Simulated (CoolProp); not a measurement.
A single-stage vapour-compression cycle with the fluid: evaporating at 323.15 K (dew point), condensing at 363.15 K (bubble point), superheat 8 K, subcooling 0 K, compressor efficiency 0.8, no pressure losses. The same conditions are run with several fluids, on thermodynamics alone (safety and materials aside).

Values from CoolProp's reference Helmholtz-energy equation of state of each fluid (cyclopropane: Polt 1992; trans-2-butene: Lemmon 2005; isopentane: Lemmon 2006; chlorine: Thol 2021; R11: Jacobsen 1992; 1,2-dichloroethane: Thol 2015). The equations of Platzer and Polt are older, rougher fits.

Question: Rank cyclopropane, trans-2-butene, isopentane, chlorine, R11, 1,2-dichloroethane by cooling COP, highest first.

Answer: 1,2-dichloroethane (5.85), R11 (5.57), isopentane (5.21), trans-2-butene (5.17), chlorine (5.09), cyclopropane (4.81)

```tsv
fluid	pressure ratio	discharge temperature (K)	refrigerating effect (kJ/kg)	volumetric capacity (kJ/m³)
cyclopropane	2.27	382.4	267	6680
trans-2-butene	2.55	371.6	263	2900
isopentane	2.82	363.2	239	1380
chlorine	2.25	417.3	187	8180
R11	2.80	378.9	139	1740
1,2-dichloroethane	3.97	390.1	295	334
```

The compression ends wet for: isopentane.
